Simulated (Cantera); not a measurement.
An adiabatic, constant-pressure homogeneous reactor starts with 5.75 % C₂H₄, 8.62 % O₂, 85.6 % N₂, equivalence ratio 2.0, at 1023 K and 40000 Pa.

Cantera simulation using GRI-Mech 3.0 (53 species, 325 reactions); the numbers are that mechanism's predictions, not measurements. GRI-Mech 3.0 was tuned for natural gas; its chemistry of ethylene as a main component is partial and can be far from experiment.

Predict: time of steepest temperature rise; temperature at 6.00 s; equilibrium temperature; x(O₂) at 6.00 s; x(CO) at 6.00 s.


- time of steepest temperature rise = 0.189 s
- temperature at 6.00 s = 1805 K
- equilibrium temperature = 1805 K
- x(O₂) at 6.00 s = 2.75e-9 (gas-phase equilibrium 2.75e-9)
- x(CO) at 6.00 s = 0.0919 (gas-phase equilibrium 0.0919)
